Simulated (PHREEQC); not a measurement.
Consider water at 85 °C with 0.098 mol Fe(NO3)3 per kg of water. Closed to the air; pH follows from the charge balance.

Computed with PHREEQC (ion-association model, wateq4f.dat).

Give the saturation index SI = log(IAP/K) of Hematite (Fe2O3), Goethite (FeOOH), before anything precipitates. Which could form?

Hematite +10.14; Goethite +3.95. Supersaturated: Hematite, Goethite. (pH 1.29.)

At this temperature some constants are extrapolated from 25 °C, and those without enthalpy data are left unchanged.

A positive SI says that a solid can form, not how fast.
